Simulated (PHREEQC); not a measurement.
Part of a PHREEQC output (ion-association model, phreeqc.dat) (species under 1e-09 mol/kgw left out):

```
Initial solution 1.

-----------------------------Solution composition------------------------------

	Elements           Molality       Moles

	Cl                9.150e-03   9.150e-03
	Fe(3)             9.500e-04   9.500e-04

----------------------------Description of solution----------------------------

                                       pH  =   2.220      Charge balance
                                       pe  =   4.000
    Specific Conductance (µS/cm,  20°C)  = 2482
                        Density (g/cm³)  =   0.99843
                               Volume (L)  =   1.00196
                        Activity of water  =   1.000
                 Ionic strength (mol/kgw)  =   1.115e-02
                       Mass of water (kg)  =   1.000e+00
                 Total alkalinity (eq/kg)  =  -8.200e-03
                       Temperature (°C)  =  20.00
                  Electrical balance (eq)  =   1.459e-12
 Percent error, 100*(Cat-|An|)/(Cat+|An|)  =   0.00
                               Iterations  =  11
                                  Total H  = 1.110194e+02
                                  Total O  = 5.550654e+01

----------------------------Distribution of species----------------------------

                                               Log       Log       Log    mole V
   Species          Molality    Activity  Molality  Activity     Gamma  cm³/mol

   H+              6.623e-03   6.030e-03    -2.179    -2.220    -0.041      0.00
   H2O             5.551e+01   9.997e-01     1.744    -0.000     0.000     18.05
Cl            9.150e-03
   Cl-             9.069e-03   8.134e-03    -2.042    -2.090    -0.047     17.97
   FeCl+2          7.635e-05   5.020e-05    -4.117    -4.299    -0.182     (0)
   FeCl2+          2.380e-06   2.143e-06    -5.623    -5.669    -0.046     (0)
   FeCl3           1.738e-09   1.743e-09    -8.760    -8.759     0.001     (0)
Fe(3)         9.500e-04
   Fe+3            5.583e-04   2.401e-04    -3.253    -3.620    -0.367     (0)
   FeOH+2          2.898e-04   1.905e-04    -3.538    -3.720    -0.182     (0)
   FeCl+2          7.635e-05   5.020e-05    -4.117    -4.299    -0.182     (0)
   Fe(OH)2+        9.567e-06   8.625e-06    -5.019    -5.064    -0.045     (0)
   Fe2(OH)2+4      6.714e-06   1.205e-06    -5.173    -5.919    -0.746     (0)
   FeCl2+          2.380e-06   2.143e-06    -5.623    -5.669    -0.046     (0)
   Fe3(OH)4+5      5.082e-08   3.473e-09    -7.294    -8.459    -1.165     (0)
   FeCl3           1.738e-09   1.743e-09    -8.760    -8.759     0.001     (0)

------------------------------Saturation indices-------------------------------

  Phase               SI** log IAP   log K(293 K,   1 atm)

  Fe(OH)3(a)       -1.85      3.04    4.89  Fe(OH)3
  Goethite          3.86      3.04   -0.82  FeOOH
  H2(g)           -12.48    -15.57   -3.09  H2
  H2O(g)           -1.63     -0.00    1.63  H2O
  Hematite          9.70      6.08   -3.62  Fe2O3
  O2(g)           -60.03    -62.89   -2.85  O2

**For a gas, SI = log10(fugacity). Fugacity = pressure * phi / 1 atm.
  For ideal gases, phi = 1.
```

Question: What share of the Fe does its main species hold, and what mean charge does dissolved Fe carry?

Answer: Fe+3 holds 59 % of the Fe; over all its species the charge per Fe is 2.58.

No solid was allowed to form. The solution is supersaturated, for example in Hematite (slow to form), Goethite (slow to form), so a real one may precipitate; this is no full list. Rows of some solids may be left out of the saturation table. The pe isn't typed and stays at its default of 4, so the indices of metals, sulfur and redox gases mean little. The printed conductance leaves out ions that have no diffusion coefficient in the database.
